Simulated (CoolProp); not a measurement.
The fluid at 293.15 K and 11.7 MPa (liquid) is heated at constant pressure to 356 K. The same conditions are run with several fluids, on thermodynamics alone (safety and materials aside).

The numbers come from the reference Helmholtz-energy equation of state of each fluid (chlorine: Thol 2021; decamethylcyclopentasiloxane (D5): Thol 2019; n-decane: Lemmon 2006; diethyl ether: Thol 2014; R365MFC: Lemmon 2016) in CoolProp.

| fluid | heat (kJ/kg) | final density (kg/m³) |
|---|---|---|
| chlorine | ? | 1240 |
| decamethylcyclopentasiloxane (D5) | 109 | ? |
| n-decane | ? | 694 |
| diethyl ether | 149 | ? |
| R365MFC | 88.1 | ? |

### Question
Fill in the missing entries.

### Answer

- chlorine, heat (kJ/kg): 62.2
- decamethylcyclopentasiloxane (D5), final density (kg/m³): 913
- n-decane, heat (kJ/kg): 143
- diethyl ether, final density (kg/m³): 659
- R365MFC, final density (kg/m³): 1170
